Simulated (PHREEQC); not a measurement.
0.078 mol of Quartz (SiO2) reacts with 1 kg of water at 60 °C by the database's rate law, with 25 m² per mol, salt factor 1. Oxygen is held at 0.21 atm. CO2 is held at log p = -2.5 (atm). Nothing may precipitate in this run.

Equilibrium calculation in PHREEQC: ion-association model, phreeqc.dat.

```csv
time (s),pH,dissolved Si (mol/kgw),SI of Quartz
2.50e7,5.29,4.17e-5,-0.86
5.00e7,5.29,7.77e-5,-0.59
7.50e7,5.29,___,-0.44
1.00e8,5.29,___,-0.35
1.25e8,5.29,0.000158,-0.28
1.50e8,5.29,0.000178,-0.23
1.75e8,5.29,0.000195,-0.19
2.25e8,5.29,0.000223,-0.13
2.50e8,5.29,0.000234,-0.11
2.75e8,5.29,0.000243,-0.09
3.00e8,5.29,___,-0.08
3.25e8,5.29,0.000259,-0.07
3.50e8,5.29,___,-0.06
3.75e8,5.29,___,-0.05
4.00e8,5.29,0.000274,-0.04
```

Some entries are withheld; supply them.


- 7.50e7, dissolved Si (mol/kgw): 0.000109
- 1.00e8, dissolved Si (mol/kgw): 0.000135
- 3.00e8, dissolved Si (mol/kgw): 0.000251
- 3.50e8, dissolved Si (mol/kgw): 0.000265
- 3.75e8, dissolved Si (mol/kgw): 0.000270

Away from 25 °C the constants follow the database's enthalpies or fits; those with neither stay at their 25 °C values.
